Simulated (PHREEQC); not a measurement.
PHREEQC input (ion-association model, wateq4f.dat):

```
SOLUTION 1
  temp 25
  units mol/kgw
  pH 7 charge
  Br 0.17
  Cl 0.01096
  Ni 0.00028
  Cu(2) 0.0052
END
```

Output (species under 1e-08 mol/kgw left out):

```
Initial solution 1.

-----------------------------Solution composition------------------------------

	Elements           Molality       Moles

	Br                1.700e-01   1.700e-01
	Cl                1.096e-02   1.096e-02
	Cu(2)             5.200e-03   5.200e-03
	Ni                2.800e-04   2.800e-04

----------------------------Description of solution----------------------------

                                       pH  =   0.866      Charge balance
                                       pe  =   4.000
                        Activity of water  =   0.994
                 Ionic strength (mol/kgw)  =   1.863e-01
                       Mass of water (kg)  =   1.000e+00
                 Total alkalinity (eq/kg)  =  -1.700e-01
                       Temperature (°C)  =  25.00
                  Electrical balance (eq)  =   2.544e-12
 Percent error, 100*(Cat-|An|)/(Cat+|An|)  =   0.00
                               Iterations  =   7
                                  Total H  = 1.111824e+02
                                  Total O  = 5.550622e+01

----------------------------Distribution of species----------------------------

                                               Log       Log       Log    mole V
   Species          Molality    Activity  Molality  Activity     Gamma  cm³/mol

   H+              1.700e-01   1.361e-01    -0.770    -0.866    -0.097      0.00
   H2O             5.551e+01   9.939e-01     1.744    -0.003     0.000     18.07
Br            1.700e-01
   Br-             1.700e-01   1.274e-01    -0.770    -0.895    -0.125     (0)
   NiBr+           4.030e-05   3.020e-05    -4.395    -4.520    -0.125     (0)
Cl            1.096e-02
   Cl-             1.091e-02   7.824e-03    -1.962    -2.107    -0.144     (0)
   CuCl+           5.011e-05   3.626e-05    -4.300    -4.441    -0.140     (0)
   NiCl+           1.966e-06   1.474e-06    -5.706    -5.832    -0.125     (0)
   CuCl2           1.460e-07   1.523e-07    -6.836    -6.817     0.019     (0)
   NiCl2           4.010e-08   4.186e-08    -7.397    -7.378     0.019     (0)
Cu(2)         5.200e-03
   Cu+2            5.150e-03   1.722e-03    -2.288    -2.764    -0.476     (0)
   CuCl+           5.011e-05   3.626e-05    -4.300    -4.441    -0.140     (0)
   CuCl2           1.460e-07   1.523e-07    -6.836    -6.817     0.019     (0)
Ni            2.800e-04
   Ni+2            2.377e-04   7.499e-05    -3.624    -4.125    -0.501     (0)
   NiBr+           4.030e-05   3.020e-05    -4.395    -4.520    -0.125     (0)
   NiCl+           1.966e-06   1.474e-06    -5.706    -5.832    -0.125     (0)
   NiCl2           4.010e-08   4.186e-08    -7.397    -7.378     0.019     (0)

------------------------------Saturation indices-------------------------------

  Phase               SI** log IAP   log K(298 K,   1 atm)

  Atacamite       -12.38     -5.04    7.34  Cu2(OH)3Cl
  Bunsenite       -14.85     -2.40   12.45  NiO
  Cu(OH)2          -9.68     -1.04    8.64  Cu(OH)2
  H2(g)            -9.73    -12.88   -3.15  H2
  H2O(g)           -1.51     -0.00    1.51  H2O
  Melanothallite  -10.71     -6.98    3.73  CuCl2
  Ni(OH)2         -13.20     -2.40   10.80  Ni(OH)2
  O2(g)           -63.73    -66.62   -2.89  O2
  Tenorite         -8.65     -1.03    7.62  CuO

**For a gas, SI = log10(fugacity). Fugacity = pressure * phi / 1 atm.
  For ideal gases, phi = 1.
```

No solid was allowed to form. Complexes and solids missing from the database can't appear. Rows of some solids may be left out of the saturation table. The pe isn't typed and stays at its default of 4, so the indices of metals, sulfur and redox gases mean little.
